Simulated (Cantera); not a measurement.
Input: 1 mol Si, 5.2 mol HBr, 0.36 mol N2, equilibrated at 1.33 mbar.

Method: chemical equilibrium by Gibbs-energy minimisation in Cantera with the NASA 1993 tables (ideal gas, pure condensed phases). Candidate condensed phases: Br2, Si, Si3N4; 28 gas species. N2 is the only nitrogen source here; it is nearly inert below about 1500 K, so the nitride shown seldom forms there in practice. The tables' values for SiBr3, SiBr are old estimates; treat these amounts as uncertain. The numbers say what is thermodynamically allowed, not how fast it happens.

x: gas mole fraction; n: condensed amount in mol.

| T (K) | x HBr | x H2 | x SiBr2 | x SiBr4 | x N2 | x Br | x SiBr3 | n Si3N4(s) |
|---|---|---|---|---|---|---|---|---|
| 898 | 0.620 | 0.243 | 3.61e-6 | 0.121 | 0.0157 | 1.67e-5 | 2.73e-5 | 0.143 |
| 948 | 0.624 | 0.241 | 2.55e-5 | 0.120 | 0.0151 | 4.92e-5 | 9.03e-5 | 0.144 |
| 998 | 0.626 | 0.239 | 0.000147 | 0.119 | 0.0147 | 0.000130 | 0.000265 | 0.145 |
| 1048 | 0.628 | 0.238 | 0.000709 | 0.118 | 0.0145 | 0.000314 | 0.000695 | 0.146 |
| 1098 | 0.630 | 0.235 | 0.00290 | 0.115 | 0.0148 | 0.000701 | 0.00164 | 0.145 |
| 1148 | 0.630 | 0.231 | [?] | 0.107 | [?] | [?] | 0.00343 | 0.141 |
| 1198 | 0.627 | 0.223 | 0.0280 | 0.0919 | 0.0211 | 0.00289 | 0.00611 | 0.129 |
| 1248 | 0.611 | 0.213 | 0.0624 | 0.0673 | 0.0315 | 0.00534 | 0.00888 | 0.101 |
| 1298 | 0.572 | 0.209 | 0.112 | 0.0388 | 0.0490 | 0.00890 | 0.0102 | 0.0514 |
| 1348 | 0.526 | 0.212 | 0.156 | [?] | 0.0657 | [?] | 0.00902 | 0 |
| 1398 | 0.529 | 0.203 | 0.165 | 0.00819 | 0.0648 | 0.0231 | 0.00700 | 0 |

Task: Some entries are withheld; supply them.

Result: 
- 1148, x SiBr2: 0.00998
- 1148, x N2: 0.0164
- 1148, x Br: 0.00147
- 1348, x SiBr4: 0.0176
- 1348, x Br: 0.0138
